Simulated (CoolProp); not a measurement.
The fluid at 277.96 K and 0.994 MPa (gas) is heated at constant pressure to 445 K. The same conditions are run with several fluids, on thermodynamics alone (safety and materials aside).

The numbers come from the reference Helmholtz-energy equation of state of each fluid (sulfur hexafluoride: Guder 2009; methane: Setzmann 1991; CHF3 (R23): Penoncello 2003; dry air: Lemmon 2000) in CoolProp. Blends and air are pseudo-pure fits.

```csv
fluid,heat (kJ/kg),final density (kg/m³)
sulfur hexafluoride,(withheld),(withheld)
methane,(withheld),(withheld)
CHF3 (R23),145,19.1
dry air,(withheld),(withheld)
```

Fill in the missing entries.


- sulfur hexafluoride, heat (kJ/kg): 131
- sulfur hexafluoride, final density (kg/m³): 40.3
- methane, heat (kJ/kg): 410
- methane, final density (kg/m³): 4.32
- dry air, heat (kJ/kg): 171
- dry air, final density (kg/m³): 7.76
